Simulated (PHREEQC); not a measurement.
Part of a PHREEQC output (ion-association model, phreeqc.dat) (species under 1e-09 mol/kgw left out):

```
Initial solution 1.

-----------------------------Solution composition------------------------------

	Elements           Molality       Moles

	Cl                3.400e-05   3.400e-05
	K                 3.400e-05   3.400e-05
	Na                2.280e-01   2.280e-01
	P                 4.100e-02   4.100e-02

----------------------------Description of solution----------------------------

                                       pH  =  11.877      Charge balance
                                       pe  =   4.000
    Specific Conductance (µS/cm,  60°C)  = 52864
                        Density (g/cm³)  =   0.99492
                               Volume (L)  =   1.01620
                        Activity of water  =   0.994
                 Ionic strength (mol/kgw)  =   3.368e-01
                       Mass of water (kg)  =   1.000e+00
                 Total alkalinity (eq/kg)  =   1.870e-01
                       Temperature (°C)  =  60.00
                  Electrical balance (eq)  =   1.102e-14
 Percent error, 100*(Cat-|An|)/(Cat+|An|)  =   0.00
                               Iterations  =  12
                                  Total H  = 1.111305e+02
                                  Total O  = 5.578175e+01

----------------------------Distribution of species----------------------------

                                               Log       Log       Log    mole V
   Species          Molality    Activity  Molality  Activity     Gamma  cm³/mol

   OH-             1.115e-01   7.224e-02    -0.953    -1.141    -0.189     -2.87
   H2O             5.551e+01   9.935e-01     1.744    -0.003     0.000     18.32
Cl            3.400e-05
   Cl-             3.400e-05   2.246e-05    -4.469    -4.649    -0.180     18.73
K             3.400e-05
   K+              3.392e-05   2.222e-05    -4.470    -4.653    -0.184     10.23
   KHPO4-          8.340e-08   5.841e-08    -7.079    -7.233    -0.155     37.47
Na            2.280e-01
   Na+             2.274e-01   1.613e-01    -0.643    -0.792    -0.149      0.34
   NaHPO4-         6.053e-04   4.239e-04    -3.218    -3.373    -0.155     68.56
P             4.100e-02
   PO4-3           3.447e-02   8.558e-04    -1.463    -3.068    -1.605    -21.47
   HPO4-2          5.926e-03   1.348e-03    -2.227    -2.870    -0.643      7.56
   NaHPO4-         6.053e-04   4.239e-04    -3.218    -3.373    -0.155     68.56
   KHPO4-          8.340e-08   5.841e-08    -7.079    -7.233    -0.155     37.47
   H2PO4-          3.454e-08   2.419e-08    -7.462    -7.616    -0.155     33.47

------------------------------Saturation indices-------------------------------

  Phase               SI** log IAP   log K(333 K,   1 atm)

  H2(g)           -31.90    -35.04   -3.14  H2
  H2O(g)           -0.71     -0.00    0.71  H2O
  Halite           -7.04     -5.44    1.60  NaCl
  O2(g)            -9.13    -12.20   -3.06  O2
  Sylvite         -10.36     -9.30    1.06  KCl

**For a gas, SI = log10(fugacity). Fugacity = pressure * phi / 1 atm.
  For ideal gases, phi = 1.
```

Q: What share of the P does its main species hold, and what mean charge does dissolved P carry?

A: PO4-3 holds 84 % of the P; over all its species the charge per P is -2.83.

No solid was allowed to form. Away from 25 °C the constants follow the database's enthalpies or fits; those with neither stay at their 25 °C values. Rows of some solids may be left out of the saturation table. The pe isn't typed and stays at its default of 4, so the indices of metals, sulfur and redox gases mean little. Solids whose constants lack an enthalpy keep their 25 °C log K in the table.
